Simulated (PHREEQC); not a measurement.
Part of a PHREEQC output (Pitzer model, pitzer.dat) (species under 1e-09 mol/kgw left out):

```
Initial solution 1.

-----------------------------Solution composition------------------------------

	Elements           Molality       Moles

	Cl                3.036e-02   3.036e-02
	K                 3.600e-04   3.600e-04
	Na                3.000e-02   3.000e-02
	S(6)              2.800e-02   2.800e-02

----------------------------Description of solution----------------------------

                                       pH  =   1.469      Charge balance
                                       pe  =   4.000
    Specific Conductance (µS/cm,  11°C)  = 12686
                        Density (g/cm³)  =   1.00293
                               Volume (L)  =   1.00159
                        Activity of water  =   0.998
                 Ionic strength (mol/kgw)  =   8.778e-02
                       Mass of water (kg)  =   1.000e+00
                 Total alkalinity (eq/kg)  =  -5.600e-02
                       Temperature (°C)  =  11.00
                  Electrical balance (eq)  =  -1.593e-11
 Percent error, 100*(Cat-|An|)/(Cat+|An|)  =  -0.00
                               Iterations  =  15
                         Gamma iterations  =   3
                      Osmotic coefficient  =   0.90599
                         Density of water  =   0.99960
                                  Total H  = 1.110684e+02
                                  Total O  = 5.561822e+01

----------------------------Distribution of species----------------------------

                                                    MacInnes  MacInnes
                                MacInnes       Log       Log       Log    mole V
   Species          Molality    Activity  Molality  Activity     Gamma  cm³/mol

   H+              4.271e-02   3.393e-02    -1.369    -1.469    -0.100      0.00
   H2O             5.551e+01   9.979e-01     1.744    -0.001     0.000     18.02
Cl            3.036e-02
   Cl-             3.036e-02   2.365e-02    -1.518    -1.626    -0.109     17.66
K             3.600e-04
   K+              3.600e-04   2.814e-04    -3.444    -3.551    -0.107      8.65
Na            3.000e-02
   Na+             3.000e-02   2.387e-02    -1.523    -1.622    -0.099     -2.01
S(6)          2.800e-02
   SO4-2           1.471e-02   4.777e-03    -1.832    -2.321    -0.489     13.37
   HSO4-           1.329e-02   1.057e-02    -1.876    -1.976    -0.100     39.23

------------------------------Saturation indices-------------------------------

  Phase               SI** log IAP   log K(284 K,   1 atm)

  Arcanite         -7.33     -9.42   -2.09  K2SO4
  Glaserite       -12.90    -16.92   -4.02  NaK3(SO4)2
  H2O(g)           -1.88     -0.00    1.88  H2O
  Halite           -4.79     -3.25    1.54  NaCl
  Mirabilite       -3.66     -5.57   -1.91  Na2SO4:10H2O
  Misenite        -42.66    -53.47  -10.81  K8H6(SO4)7
  Sylvite          -5.91     -5.18    0.73  KCl
  Thenardite       -5.33     -5.57   -0.23  Na2SO4

**For a gas, SI = log10(fugacity). Fugacity = pressure * phi / 1 atm.
  For ideal gases, phi = 1.
```

What share of the S does its main species hold, and what mean charge does dissolved S carry?

SO4-2 holds 53 % of the S; over all its species the charge per S is -1.53.

No solid was allowed to form. Away from 25 °C the constants follow the database's enthalpies or fits; those with neither stay at their 25 °C values. Rows of some solids may be left out of the saturation table. The pe isn't typed and stays at its default of 4, so the indices of metals, sulfur and redox gases mean little. Solids whose constants lack an enthalpy keep their 25 °C log K in the table.
